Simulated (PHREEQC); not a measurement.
Part of a PHREEQC output (Pitzer model, pitzer.dat) (species under 1e-09 mol/kgw left out):

```
Initial solution 1.

-----------------------------Solution composition------------------------------

	Elements           Molality       Moles

	B                 3.900e-03   3.900e-03
	K                 1.300e-01   1.300e-01
	Si                5.500e-05   5.500e-05

----------------------------Description of solution----------------------------

                                       pH  =  13.165      Charge balance
                                       pe  =   4.000
    Specific Conductance (µS/cm,  20°C)  = 25109
                        Density (g/cm³)  =   1.00503
                               Volume (L)  =   1.00249
                        Activity of water  =   0.996
                 Ionic strength (mol/kgw)  =   1.300e-01
                       Mass of water (kg)  =   1.000e+00
                 Total alkalinity (eq/kg)  =   1.300e-01
                       Temperature (°C)  =  20.00
                  Electrical balance (eq)  =  -3.324e-10
 Percent error, 100*(Cat-|An|)/(Cat+|An|)  =  -0.00
                               Iterations  =  18
                         Gamma iterations  =   3
                      Osmotic coefficient  =   0.93868
                         Density of water  =   0.99820
                                  Total H  = 1.111542e+02
                                  Total O  = 5.564804e+01

----------------------------Distribution of species----------------------------

                                                    MacInnes  MacInnes
                                MacInnes       Log       Log       Log    mole V
   Species          Molality    Activity  Molality  Activity     Gamma  cm³/mol

   OH-             1.260e-01   9.962e-02    -0.900    -1.002    -0.102     -3.89
   H2O             5.551e+01   9.956e-01     1.744    -0.002     0.000     18.05
B             3.900e-03
   B(OH)4-         3.900e-03   2.921e-03    -2.409    -2.534    -0.126     (0)
   B(OH)3          3.609e-07   3.480e-07    -6.443    -6.458    -0.016     38.83
K             1.300e-01
   K+              1.300e-01   9.955e-02    -0.886    -1.002    -0.116      9.10
Si            5.500e-05
   H2SiO4-2        3.731e-05   9.118e-06    -4.428    -5.040    -0.612     (0)
   H3SiO4-         1.768e-05   1.282e-05    -4.753    -4.892    -0.139     28.13
   H4SiO4          7.067e-09   7.122e-09    -8.151    -8.147     0.003     52.53

------------------------------Saturation indices-------------------------------

  Phase               SI** log IAP   log K(293 K,   1 atm)

  Boric_acid,s     -6.43     -6.46   -0.03  B(OH)3
  Chalcedony       -4.53     -8.14   -3.61  SiO2
  H2O(g)           -1.64     -0.00    1.63  H2O
  K2B4O7:4H2O     -15.41     -1.51   13.91  K2B4O7:4H2O
  KB5O8:4H2O      -24.79    -20.12    4.67  KB5O8:4H2O
  Quartz           -4.09     -8.14   -4.05  SiO2
  SiO2(a)          -5.44     -8.14   -2.71  SiO2

**For a gas, SI = log10(fugacity). Fugacity = pressure * phi / 1 atm.
  For ideal gases, phi = 1.
```

Q: What share of the Si does its main species hold, and what mean charge does dissolved Si carry?

A: H2SiO4-2 holds 68 % of the Si; over all its species the charge per Si is -1.68.

Precipitation was switched off in this run. Rows of some solids may be left out of the saturation table. The pe isn't typed and stays at its default of 4, so the indices of metals, sulfur and redox gases mean little.
